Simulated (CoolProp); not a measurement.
A single-stage vapour-compression cycle with the fluid: evaporating at 246.15 K (dew point), condensing at 288.15 K (bubble point), superheat 10 K, subcooling 0 K, compressor efficiency 0.7, no pressure losses. The same conditions are run with several fluids, on thermodynamics alone (safety and materials aside).

Model: reference Helmholtz-energy equation of state of each fluid (CHF3 (R23): Penoncello 2003; 1-butene: Lemmon 2005; hydrogen chloride: Thol 2018; R152A: Outcalt 1996; R134a: Tillner-Roth 1994; R21: Platzer 1990), in CoolProp. The equations of Platzer and Polt are older, rougher fits.

### Question
Rank CHF3 (R23), 1-butene, hydrogen chloride, R152A, R134a, R21 by cooling COP, highest first.

### Answer
R21 (3.56), 1-butene (3.54), R152A (3.48), R134a (3.42), hydrogen chloride (2.99), CHF3 (R23) (2.59)

```tsv
fluid	pressure ratio	discharge temperature (K)	refrigerating effect (kJ/kg)	volumetric capacity (kJ/m³)
CHF3 (R23)	3.30	336.4	121	5300
1-butene	5.19	322.9	334	375
hydrogen chloride	3.16	383.8	295	6880
R152A	4.95	337.8	272	772
R134a	5.03	322.5	170	818
R21	6.44	361.0	221	214
```
